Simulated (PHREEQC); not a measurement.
Part of a PHREEQC output (ion-association model, wateq4f.dat) (species under 1e-09 mol/kgw left out):

```
Initial solution 1.

-----------------------------Solution composition------------------------------

	Elements           Molality       Moles

	B                 5.700e-04   5.700e-04
	Cu(2)             2.400e-01   2.400e-01
	S(6)              2.400e-01   2.400e-01

----------------------------Description of solution----------------------------

                                       pH  =   4.416      Charge balance
                                       pe  =   4.000
                        Activity of water  =   0.994
                 Ionic strength (mol/kgw)  =   4.485e-01
                       Mass of water (kg)  =   1.000e+00
                 Total alkalinity (eq/kg)  =   3.158e-15
                       Temperature (°C)  =  25.00
                  Electrical balance (eq)  =   1.832e-15
 Percent error, 100*(Cat-|An|)/(Cat+|An|)  =   0.00
                               Iterations  =  15
                                  Total H  = 1.110145e+02
                                  Total O  = 5.646811e+01

----------------------------Distribution of species----------------------------

                                               Log       Log       Log    mole V
   Species          Molality    Activity  Molality  Activity     Gamma  cm³/mol

   H+              4.997e-05   3.838e-05    -4.301    -4.416    -0.115      0.00
   H2O             5.551e+01   9.940e-01     1.744    -0.003     0.000     18.07
B             5.700e-04
   H3BO3           5.700e-04   6.320e-04    -3.244    -3.199     0.045     (0)
   H2BO3-          1.574e-08   9.475e-09    -7.803    -8.023    -0.220     (0)
Cu(2)         2.400e-01
   CuSO4           1.278e-01   1.417e-01    -0.893    -0.849     0.045     (0)
   Cu+2            1.120e-01   2.887e-02    -0.951    -1.540    -0.589     (0)
   Cu2(OH)2+2      8.553e-05   2.446e-05    -4.068    -4.612    -0.544     (0)
   CuOH+           1.136e-05   7.476e-06    -4.945    -5.126    -0.182     (0)
   Cu(OH)2         3.648e-07   4.045e-07    -6.438    -6.393     0.045     (0)
S(6)          2.400e-01
   CuSO4           1.278e-01   1.417e-01    -0.893    -0.849     0.045     (0)
   SO4-2           1.121e-01   2.404e-02    -0.951    -1.619    -0.669     (0)
   HSO4-           1.332e-04   8.971e-05    -3.875    -4.047    -0.172     (0)

------------------------------Saturation indices-------------------------------

  Phase               SI** log IAP   log K(298 K,   1 atm)

  Antlerite         3.13     11.42    8.29  Cu3(OH)4SO4
  Brochantite       3.36     18.70   15.34  Cu4(OH)6SO4
  Chalcanthite     -0.53     -3.17   -2.64  CuSO4:5H2O
  Cu(OH)2          -1.35      7.29    8.64  Cu(OH)2
  CuOCuSO4         -7.40      4.13   11.53  CuO:CuSO4
  CuSO4            -6.17     -3.16    3.01  CuSO4
  H2(g)           -16.83    -19.98   -3.15  H2
  H2O(g)           -1.51     -0.00    1.51  H2O
  Langite           1.91     18.70   16.79  Cu4(OH)6SO4:H2O
  O2(g)           -49.53    -52.42   -2.89  O2
  Tenorite         -0.33      7.29    7.62  CuO

**For a gas, SI = log10(fugacity). Fugacity = pressure * phi / 1 atm.
  For ideal gases, phi = 1.
```

What share of the S does its main species hold, and what mean charge does dissolved S carry?

CuSO4 holds 53 % of the S; over all its species the charge per S is -0.93.

Precipitation was switched off in this run. The solution is supersaturated, for example in Antlerite, Brochantite, so a real one may precipitate; this is no full list. Rows of some solids may be left out of the saturation table. The pe isn't typed and stays at its default of 4, so the indices of metals, sulfur and redox gases mean little.
